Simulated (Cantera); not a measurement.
A perfectly stirred reactor is fed with C2H4 : O2 : N2 = 0.016 : 0.034 : 1 (molar parts), at 810000 Pa; it is held at 1275 K, and followed from long to short residence time.

Model: GRI-Mech 3.0 (53 species, 325 reactions), integrated in Cantera. GRI-Mech 3.0 was tuned for natural gas; its chemistry of ethylene as a main component is partial and can be far from experiment. The temperature is held fixed by assumption; the heat of reaction is taken as removed at once.

One state of this run: x C2H4 = 0.00136; x O2 = 0.00474; x H2O2 = 5.45e-7; x NO = 9.54e-9; x HCO = 9.36e-8; x C2H2 = 0.000203; x CH2 = 3.69e-8. x: mole fraction; the columns are a selection and need not sum to one.

Problem. Which value of τ (s) does it belong to?
A. 0.023
B. 0.0078
C. 0.068
D. 0.20

Solution. B, 0.0078
